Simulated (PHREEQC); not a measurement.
Part of a PHREEQC output (ion-association model, wateq4f.dat) (species under 1e-09 mol/kgw left out):

```
Initial solution 1.

-----------------------------Solution composition------------------------------

	Elements           Molality       Moles

	F                 2.204e-02   2.204e-02
	S(6)              4.900e-03   4.900e-03
	Tma               4.200e-05   4.200e-05

----------------------------Description of solution----------------------------

                                       pH  =   2.060      Charge balance
                                       pe  =   4.000
                        Activity of water  =   0.999
                 Ionic strength (mol/kgw)  =   1.271e-02
                       Mass of water (kg)  =   1.000e+00
                 Total alkalinity (eq/kg)  =  -3.180e-02
                       Temperature (°C)  =  25.00
                  Electrical balance (eq)  =   2.443e-16
 Percent error, 100*(Cat-|An|)/(Cat+|An|)  =   0.00
                               Iterations  =   8
                                  Total H  = 1.110442e+02
                                  Total O  = 5.552582e+01

----------------------------Distribution of species----------------------------

                                               Log       Log       Log    mole V
   Species          Molality    Activity  Molality  Activity     Gamma  cm³/mol

   H+              9.615e-03   8.706e-03    -2.017    -2.060    -0.043      0.00
   H2O             5.551e+01   9.994e-01     1.744    -0.000     0.000     18.07
F             2.204e-02
   HF              1.844e-02   1.850e-02    -1.734    -1.733     0.001     (0)
   F-              1.593e-03   1.417e-03    -2.798    -2.849    -0.051     (0)
   H2F2            8.892e-04   8.918e-04    -3.051    -3.050     0.001     (0)
   HF2-            1.131e-04   1.006e-04    -3.947    -3.998    -0.051     (0)
S(6)          4.900e-03
   SO4-2           3.051e-03   1.950e-03    -2.515    -2.710    -0.195     (0)
   HSO4-           1.849e-03   1.650e-03    -2.733    -2.782    -0.049     (0)
Tma           4.200e-05
   Tma+            4.200e-05   3.743e-05    -4.377    -4.427    -0.050     (0)

------------------------------Saturation indices-------------------------------

  Phase               SI** log IAP   log K(298 K,   1 atm)

  H2(g)           -12.12    -15.27   -3.15  H2
  H2O(g)           -1.51     -0.00    1.51  H2O
  O2(g)           -58.95    -61.84   -2.89  O2

**For a gas, SI = log10(fugacity). Fugacity = pressure * phi / 1 atm.
  For ideal gases, phi = 1.
```

**Question.** What share of the S does its main species hold, and what mean charge does dissolved S carry?

**Answer.** SO4-2 holds 62 % of the S; over all its species the charge per S is -1.62.

Precipitation was switched off in this run. Species that the database lacks are ignored. (CH3)4N+ isn't in the database: it is added as a free cation with an ion size of 4 Å. wateq4f.dat counts part of the HF as a dimer, H2F2, which phreeqc.dat doesn't know; its constant is uncertain. Rows of some solids may be left out of the saturation table. The pe isn't typed and stays at its default of 4, so the indices of metals, sulfur and redox gases mean little.
